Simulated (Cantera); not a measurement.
Mixture: CH₃OH : O₂ : N₂ = 1 : 1.95 : 7.32 (molar parts), equivalence ratio 0.77, at 101000 Pa, adiabatic and at constant pressure. Ignition delay is the time to a rise of 400 K.

Detailed kinetics in Cantera: GRI-Mech 3.0 (53 species, 325 reactions). GRI-Mech 3.0 was tuned for natural gas; its chemistry of methanol as a main component is partial and can be far from experiment.

At T0 = 1325 K, what is the delay, and which 6 reactions control it most (d ln τ / d ln k, from doubling and halving each rate constant)?

The delay is 1.63 ms.
```tsv
reaction	d ln τ / d ln k	faster rate
2 OH (+M) <=> H2O2 (+M)	-0.28	shortens it
CH2O + HO2 <=> H2O2 + HCO	-0.24	shortens it
CH3 + OH (+M) <=> CH3OH (+M)	-0.19	shortens it
CH2(S) + H2O (+M) <=> CH3OH (+M)	-0.15	shortens it
H + O2 <=> O + OH	-0.13	shortens it
CH3OH + H <=> CH2OH + H2	0.10	lengthens it
```
